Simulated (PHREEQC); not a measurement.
Synthetic water in mg/L, 25 °C, pH 7.65, pe 12.6: Na 54.6; K 1.02; Ca 15.6; Mg 7.28; Cl 17.8; S(6) as SO4 69.1; Alkalinity as HCO3 118; N(5) as NO3 0.268; O(0) (dissolved oxygen) 0.217; Ba 2.75; Cu(2) 0.0642; Pb 0.268.

Valence states are taken as typed.

The numbers come from PHREEQC with the ion-association model, wateq4f.dat.

Precipitation was switched off in this run.

What charge-balance error does the model give?

charge-balance error -0.8 %.

In which forms is Ca present?

Ca+2 91 %, CaSO4 6.6 %, CaHCO3+ 1.6 % of the Ca.

Saturation is exceeded, for instance for Barite; the values hold only as long as no solid forms. The database's constant for dissolved Cu(OH)2 is higher than later reviews accept.
